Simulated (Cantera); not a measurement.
A closed system holds: 1 mol Al(CH3)3, a varied amount of O2, 130 mol N2, equilibrated at 470 Pa.

Cantera equilibrium calculation (NASA polynomials, part measured and part estimated; ideal gas, pure solids and liquids). Candidate condensed phases: Al, AlN, Al2O3, C, C6H6, C7H8, C8H18, H2O; 148 gas species. The feed counts by its element totals alone. Mutual solubility and eutectic melting of coexisting phases are not modelled. Condensed phases not in the tables: aluminium oxynitride. Rates play no part.

Stable condensed phases, one row left out:

```
T in K \ n(O2) in mol
         1.5 1.8 2.2 2.6 3.1 3.7 4.4 5.3 6.3 7.5
   2125    A   B   B   B   B   B   B   B   B   B
   2025    A   B   B   B   B   B   B   B   B   B
   1925    A   B   B   B   B   B   B   B   B   B
   1725    C   D   D   B   B   B   B   B   B   B
   1625    D   D   D   B   B   B   B   B   B   B
   1525    D   D   D   B   B   B   B   B   B   B
   1425    D   D   D   B   B   B   B   B   B   B
   1325    D   D   D   B   B   B   B   B   B   B
```

A: gas only; B: Al2O3; C: AlN; D: AlN + Al2O3.

Give the row for 1825 K.

1.5: AlN; 1.8: AlN + Al2O3; 2.2: Al2O3; 2.6: Al2O3; 3.1: Al2O3; 3.7: Al2O3; 4.4: Al2O3; 5.3: Al2O3; 6.3: Al2O3; 7.5: Al2O3.
